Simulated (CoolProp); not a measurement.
A single-stage vapour-compression cycle with the fluid: evaporating at 211.15 K (dew point), condensing at 273.15 K (bubble point), superheat 8 K, subcooling 2 K, compressor efficiency 0.65, no pressure losses. The same conditions are run with several fluids, on thermodynamics alone (safety and materials aside).

Values from CoolProp's reference Helmholtz-energy equation of state of each fluid (propylene: Lemmon 2013; CH3F (R41): Lemmon 2006; R13: Platzer 1990; R1123: Akasaka 2020; nitrous oxide: Lemmon 2006; R22: Kamei 1995). The equations of Platzer and Polt are older, rougher fits.

### Question
Rank propylene, CH3F (R41), R13, R1123, nitrous oxide, R22 by cooling COP, highest first.

### Answer
propylene (1.73), R22 (1.72), R1123 (1.63), CH3F (R41) (1.56), nitrous oxide (1.50), R13 (1.45)

```json
[
 {"fluid": "propylene", "pressure ratio": "11.7", "discharge temperature (K)": "352.4", "refrigerating effect (kJ/kg)": "328", "volumetric capacity (kJ/m³)": "387"},
 {"fluid": "CH3F (R41)", "pressure ratio": "8.83", "discharge temperature (K)": "414.4", "refrigerating effect (kJ/kg)": "337", "volumetric capacity (kJ/m³)": "1550"},
 {"fluid": "R13", "pressure ratio": "7.66", "discharge temperature (K)": "326.8", "refrigerating effect (kJ/kg)": "81.6", "volumetric capacity (kJ/m³)": "1290"},
 {"fluid": "R1123", "pressure ratio": "11.1", "discharge temperature (K)": "342.0", "refrigerating effect (kJ/kg)": "150", "volumetric capacity (kJ/m³)": "680"},
 {"fluid": "nitrous oxide", "pressure ratio": "7.93", "discharge temperature (K)": "405.6", "refrigerating effect (kJ/kg)": "235", "volumetric capacity (kJ/m³)": "2370"},
 {"fluid": "R22", "pressure ratio": "14.9", "discharge temperature (K)": "387.2", "refrigerating effect (kJ/kg)": "184", "volumetric capacity (kJ/m³)": "297"}
]
```
